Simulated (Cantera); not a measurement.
Input (Python, Cantera) and output of one run.

```python
import numpy as np
import cantera as ct

gas_names = """
    C CCL CCL2 CCL3 CCL4 CH CHCL CHCL3 CH2 CH2CL2 CH3 CH3CL CH4 C2 C2CL2 C2CL4 C2CL6 C2H C2HCL
    C2H2,acetylene C2H2,vinylidene C2H3,vinyl C2H4 C2H5 C2H6 C3 C3H3,propargyl C3H4,allene C3H4,propyne
    C3H4,cyclo- C3H5,allyl C3H6,propylene C3H6,cyclo- C3H7,n-propyl C3H7,i-propyl C3H8 C4 C4H2
    C4H4,1,3-cyclo- C4H6,butadiene C4H6,2-butyne C4H6,cyclo- C4H8,1-butene C4H8,cis2-buten
    C4H8,tr2-butene C4H8,isobutene C4H8,cyclo- C4H9,n-butyl C4H9,i-butyl C4H9,s-butyl C4H9,t-butyl
    C4H10,isobutane C4H10,n-butane C5 C5H6,1,3cyclo- C5H8,cyclo- C5H10,1-pentene C5H10,cyclo-
    C5H11,pentyl C5H11,t-pentyl C5H12,n-pentane C5H12,i-pentane CH3C(CH3)2CH3 C6H2 C6H5,phenyl C6H6
    C6H10,cyclo- C6H12,1-hexene C6H12,cyclo- C6H13,n-hexyl C7H7,benzyl C7H8 C7H14,1-heptene
    C7H15,n-heptyl C7H16,n-heptane C8H8,styrene C8H10,ethylbenz C8H16,1-octene C8H17,n-octyl
    C8H18,isooctane C8H18,n-octane C9H19,n-nonyl C10H8,naphthale C10H21,n-decyl C12H9,o-bipheny
    C12H10,bipheny CL CL2 H HCL H2 Si SiC SiC2 SiC4H12 SiCL SiCL2 SiCL3 SiCL4 SiH SiHCL3 SiH2 SiH2CL2
    SiH3 SiH3CL SiH4 Si2 Si2C Si3
""".split()
cond_names = """
    C(gr) C6H6(L) C7H8(L) C8H18(L),n-octa Si(cr) Si(L) SiC(b)
""".split()


def load(file, names, dense=False):
    # The tables refer to 1 bar. Condensed volumes are neglected.
    table = {s.name: s for s in ct.Species.list_from_file(file)}
    out = []
    for n in names:
        d = dict(table[n].input_data)
        d["thermo"] = dict(d["thermo"], **{"reference-pressure": 1e5})
        if dense:
            d["equation-of-state"] = {"model": "constant-volume", "density": "1e6 g/cm^3"}
        out.append(ct.Species.from_dict(d))
    return out


gas = ct.Solution(thermo="ideal-gas", species=load("nasa_gas.yaml", gas_names))
cond = {s.name: ct.Solution(thermo="fixed-stoichiometry", species=[s], name=s.name)
        for s in load("nasa_condensed.yaml", cond_names, dense=True)}
atoms = {
    'Si(CH3)4': {'Si': 1, 'C': 4, 'H': 12},
    'HCl': {'H': 1, 'CL': 1},
    'H2': {'H': 2},
    'C2H4': {'C': 2, 'H': 4},
}
top_T = {'C(gr)': 4500, 'SiC(b)': 3050}  # K; cautious upper limits of use, not melting points


def equilibrate(T, P, feed):
    n = {}
    for name, mol in feed.items():
        for a, k in atoms[name].items():
            n[a] = n.get(a, 0.0) + k * mol
    gas.TPX = T, P, n
    mass = sum(n.values()) * gas.mean_molecular_weight
    gas.equilibrate("TP")
    valid = [c for c in cond.values() if c.min_temp <= T <= top_T.get(c.name, c.max_temp)]
    mix = ct.Mixture([(gas, mass / gas.mean_molecular_weight)] + [(c, 0.0) for c in valid])
    mix.T, mix.P = T, P
    mix.equilibrate("TP", solver="vcs", rtol=1e-11, max_steps=5000)
    return mix


results = []
feed = {'Si(CH3)4': 1, 'HCl': 1.2, 'H2': 12, 'C2H4': 0.06}  # mol
P = 2600  # Pa
for T in [1148, 1248, 1348, 1448, 1548, 1648, 1748, 1848, 1948, 2048, 2148]:
    mix = equilibrate(T, P, feed)
    results.append((T, P, feed, dict(zip(mix.species_names, mix.species_moles))))
    x = sorted(zip(gas.X, gas.species_names), reverse=True)
    print(f"T = {T:g} K  P = {P:g} Pa  gas = {mix.phase_moles(0):.4g} mol")
    print("   x: " + "  ".join(f"{s} {v:.3e}" for v, s in x if v > 0.001))
    print("   condensed (mol): " + ("  ".join(f"{mix.phase(i).name} {mix.phase_moles(i):.4g}"
          for i in range(1, mix.n_phases) if mix.phase_moles(i) > 1e-12) or "none"))
```

It prints:

```
T = 1148 K  P = 2600 Pa  gas = 19.31 mol
   x: H2 9.374e-01  HCL 6.195e-02
   condensed (mol): C(gr) 3.111  SiC(b) 0.9989
T = 1248 K  P = 2600 Pa  gas = 19.31 mol
   x: H2 9.377e-01  HCL 6.204e-02
   condensed (mol): C(gr) 3.116  SiC(b) 0.9993
T = 1348 K  P = 2600 Pa  gas = 19.32 mol
   x: H2 9.378e-01  HCL 6.201e-02
   condensed (mol): C(gr) 3.118  SiC(b) 0.9991
T = 1448 K  P = 2600 Pa  gas = 19.32 mol
   x: H2 9.378e-01  HCL 6.195e-02
   condensed (mol): C(gr) 3.12  SiC(b) 0.9985
T = 1548 K  P = 2600 Pa  gas = 19.32 mol
   x: H2 9.378e-01  HCL 6.185e-02
   condensed (mol): C(gr) 3.121  SiC(b) 0.9977
T = 1648 K  P = 2600 Pa  gas = 19.32 mol
   x: H2 9.375e-01  HCL 6.171e-02
   condensed (mol): C(gr) 3.121  SiC(b) 0.9965
T = 1748 K  P = 2600 Pa  gas = 19.33 mol
   x: H2 9.367e-01  HCL 6.149e-02  H 1.371e-03
   condensed (mol): C(gr) 3.12  SiC(b) 0.995
T = 1848 K  P = 2600 Pa  gas = 19.35 mol
   x: H2 9.349e-01  HCL 6.115e-02  H 3.179e-03
   condensed (mol): C(gr) 3.117  SiC(b) 0.993
T = 1948 K  P = 2600 Pa  gas = 19.39 mol
   x: H2 9.312e-01  HCL 6.063e-02  H 6.763e-03
   condensed (mol): C(gr) 3.11  SiC(b) 0.9899
T = 2048 K  P = 2600 Pa  gas = 19.46 mol
   x: H2 9.243e-01  HCL 5.983e-02  H 1.335e-02
   condensed (mol): C(gr) 3.098  SiC(b) 0.9833
T = 2148 K  P = 2600 Pa  gas = 19.59 mol
   x: H2 9.121e-01  HCL 5.857e-02  H 2.469e-02  C2H2,acetylene 1.747e-03  CL 1.160e-03
   condensed (mol): C(gr) 3.083  SiC(b) 0.9647
```

Method: chemical equilibrium by Gibbs-energy minimisation in Cantera with the NASA 1993 tables (ideal gas, pure condensed phases). The tables' values for SiCl are old estimates; treat these amounts as uncertain. Gases not in the tables: Si2H6 and higher silanes.
